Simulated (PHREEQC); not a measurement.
Part of a PHREEQC output (ion-association model, phreeqc.dat) (species under 1e-09 mol/kgw left out):

```
Initial solution 1.

-----------------------------Solution composition------------------------------

	Elements           Molality       Moles

	B                 7.800e-03   7.800e-03
	Cl                4.705e-01   4.705e-01
	Cu(2)             3.900e-03   3.900e-03
	F                 3.120e-02   3.120e-02
	Na                4.700e-01   4.700e-01

----------------------------Description of solution----------------------------

                                       pH  =   2.823      Charge balance
                                       pe  =   4.000
    Specific Conductance (µS/cm,  25°C)  = 43071
                        Density (g/cm³)  =   1.01685
                               Volume (L)  =   1.01144
                        Activity of water  =   0.984
                 Ionic strength (mol/kgw)  =   4.813e-01
                       Mass of water (kg)  =   1.000e+00
                 Total alkalinity (eq/kg)  =  -2.385e-02
                       Temperature (°C)  =  25.00
                  Electrical balance (eq)  =   4.923e-13
 Percent error, 100*(Cat-|An|)/(Cat+|An|)  =   0.00
                               Iterations  =  13
                                  Total H  = 1.110220e+02
                                  Total O  = 5.551076e+01

----------------------------Distribution of species----------------------------

                                               Log       Log       Log    mole V
   Species          Molality    Activity  Molality  Activity     Gamma  cm³/mol

   H+              1.964e-03   1.504e-03    -2.707    -2.823    -0.116      0.00
   H2O             5.551e+01   9.837e-01     1.744    -0.007     0.000     18.07
B             7.800e-03
   BF4-            5.786e-03   4.237e-03    -2.238    -2.373    -0.135     (0)
   H3BO3           1.138e-03   1.271e-03    -2.944    -2.896     0.048     39.23
   BF3OH-          6.246e-04   4.574e-04    -3.204    -3.340    -0.135     (0)
   BF2(OH)2-       2.505e-04   1.835e-04    -3.601    -3.736    -0.135     (0)
   BF(OH)3-        1.028e-06   7.530e-07    -5.988    -6.123    -0.135     (0)
Cl            4.705e-01
   Cl-             4.694e-01   3.062e-01    -0.328    -0.514    -0.185     18.68
   CuCl+           9.147e-04   5.973e-04    -3.039    -3.224    -0.185      1.60
   CuCl2           8.792e-05   9.822e-05    -4.056    -4.008     0.048     31.02
   CuCl3-          1.634e-07   1.067e-07    -6.787    -6.972    -0.185     (0)
Cu(2)         3.900e-03
   Cu+2            2.870e-03   7.246e-04    -2.542    -3.140    -0.598    -25.45
   CuCl+           9.147e-04   5.973e-04    -3.039    -3.224    -0.185      1.60
   CuCl2           8.792e-05   9.822e-05    -4.056    -4.008     0.048     31.02
   CuF+            2.678e-05   1.962e-05    -4.572    -4.707    -0.135     (0)
   CuCl3-          1.634e-07   1.067e-07    -6.787    -6.972    -0.185     (0)
   CuOH+           7.260e-09   4.741e-09    -8.139    -8.324    -0.185     (0)
F             3.120e-02
   BF4-            5.786e-03   4.237e-03    -2.238    -2.373    -0.135     (0)
   HF              3.003e-03   3.355e-03    -2.522    -2.474     0.048     12.50
   F-              2.341e-03   1.488e-03    -2.631    -2.828    -0.197     -0.69
   BF3OH-          6.246e-04   4.574e-04    -3.204    -3.340    -0.135     (0)
   NaF             2.584e-04   2.887e-04    -3.588    -3.540     0.048      7.26
   BF2(OH)2-       2.505e-04   1.835e-04    -3.601    -3.736    -0.135     (0)
   CuF+            2.678e-05   1.962e-05    -4.572    -4.707    -0.135     (0)
   HF2-            2.615e-05   1.915e-05    -4.583    -4.718    -0.135     22.69
   BF(OH)3-        1.028e-06   7.530e-07    -5.988    -6.123    -0.135     (0)
Na            4.700e-01
   Na+             4.697e-01   3.373e-01    -0.328    -0.472    -0.144     -0.65
   NaF             2.584e-04   2.887e-04    -3.588    -3.540     0.048      7.26

------------------------------Saturation indices-------------------------------

  Phase               SI** log IAP   log K(298 K,   1 atm)

  H2(g)           -13.69    -16.80   -3.10  H2
  H2O(g)           -1.51     -0.01    1.50  H2O
  Halite           -2.56     -0.99    1.57  NaCl
  O2(g)           -55.91    -58.80   -2.89  O2

**For a gas, SI = log10(fugacity). Fugacity = pressure * phi / 1 atm.
  For ideal gases, phi = 1.
```

Task: What share of the B does its main species hold, and what mean charge does dissolved B carry?

Result: BF4- holds 74 % of the B; over all its species the charge per B is -0.85.

This is a speciation only: nothing precipitates in the calculation. Real BF4- forms and hydrolyses slowly; the run takes it at equilibrium. Rows of some solids may be left out of the saturation table. The pe isn't typed and stays at its default of 4, so the indices of metals, sulfur and redox gases mean little.
